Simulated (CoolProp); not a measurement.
A single-stage vapour-compression cycle with the fluid: evaporating at 314.15 K (dew point), condensing at 377.15 K (bubble point), superheat 10 K, subcooling 0 K, compressor efficiency 0.65, no pressure losses. The same conditions are run with several fluids, on thermodynamics alone (safety and materials aside).

Computed with CoolProp (reference Helmholtz-energy equation of state of each fluid (ethanol: Schroeder 2014; isopentane: Lemmon 2006; cyclopentane: Gedanitz 2015; R236EA: Rui 2013; cis-2-butene: Lemmon 2005; R114: Platzer 1990)). The equations of Platzer and Polt are older, rougher fits.

Task: Rank ethanol, isopentane, cyclopentane, R236EA, cis-2-butene, R114 by cooling COP, highest first.

Result: ethanol (2.73), cyclopentane (2.57), cis-2-butene (2.28), isopentane (2.18), R114 (1.91), R236EA (1.83)

```tsv
fluid	pressure ratio	discharge temperature (K)	refrigerating effect (kJ/kg)	volumetric capacity (kJ/m³)
ethanol	13.6	479.3	736	239
isopentane	5.03	380.1	190	838
cyclopentane	5.97	402.0	278	570
R236EA	4.93	383.2	68.7	1490
cis-2-butene	4.42	399.8	232	1830
R114	4.41	383.5	59.9	1450
```
